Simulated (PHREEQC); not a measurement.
PHREEQC input (ion-association model, phreeqc.dat):

```
SOLUTION 1
  temp 25
  units mol/kgw
  pH 7 charge
  F 0.1914
  Na 0.19
END
```

Output:

```
Initial solution 1.

-----------------------------Solution composition------------------------------

	Elements           Molality       Moles

	F                 1.914e-01   1.914e-01
	Na                1.900e-01   1.900e-01

----------------------------Description of solution----------------------------

                                       pH  =   5.349      Charge balance
                                       pe  =   4.000
    Specific Conductance (µS/cm,  25°C)  = 15016
                        Density (g/cm³)  =   1.00528
                               Volume (L)  =   1.00272
                        Activity of water  =   0.994
                 Ionic strength (mol/kgw)  =   1.804e-01
                       Mass of water (kg)  =   1.000e+00
                 Total alkalinity (eq/kg)  =  -1.400e-03
                       Temperature (°C)  =  25.00
                  Electrical balance (eq)  =  -3.703e-11
 Percent error, 100*(Cat-|An|)/(Cat+|An|)  =  -0.00
                               Iterations  =   5
                                  Total H  = 1.110138e+02
                                  Total O  = 5.550622e+01

----------------------------Distribution of species----------------------------

                                               Log       Log       Log    mole V
   Species          Molality    Activity  Molality  Activity     Gamma  cm³/mol

   H+              5.580e-06   4.473e-06    -5.253    -5.349    -0.096      0.00
   OH-             3.144e-09   2.249e-09    -8.503    -8.648    -0.146     -3.54
   H2O             5.551e+01   9.937e-01     1.744    -0.003     0.000     18.07
F             1.914e-01
   F-              1.798e-01   1.286e-01    -0.745    -0.891    -0.146     -0.95
   NaF             9.641e-03   1.005e-02    -2.016    -1.998     0.018      7.26
   HF              8.275e-04   8.626e-04    -3.082    -3.064     0.018     12.50
   HF2-            5.669e-04   4.257e-04    -3.247    -3.371    -0.124     22.43
H(0)          2.717e-22
   H2              1.359e-22   1.416e-22   -21.867   -21.849     0.018     28.61
Na            1.900e-01
   Na+             1.804e-01   1.358e-01    -0.744    -0.867    -0.123     -0.96
   NaF             9.641e-03   1.005e-02    -2.016    -1.998     0.018      7.26
   NaOH            2.929e-20   3.054e-20   -19.533   -19.515     0.018     (0)
O(0)          0.000e+00
   O2              0.000e+00   0.000e+00   -48.706   -48.688     0.018     30.40

------------------------------Saturation indices-------------------------------

  Phase               SI** log IAP   log K(298 K,   1 atm)

  H2(g)           -18.75    -21.85   -3.10  H2
  H2O(g)           -1.51     -0.00    1.50  H2O
  O2(g)           -45.80    -48.69   -2.89  O2

**For a gas, SI = log10(fugacity). Fugacity = pressure * phi / 1 atm.
  For ideal gases, phi = 1.
```

No solid was allowed to form. Complexes and solids missing from the database can't appear. Rows of some solids may be left out of the saturation table. The pe isn't typed and stays at its default of 4, so the indices of metals, sulfur and redox gases mean little.
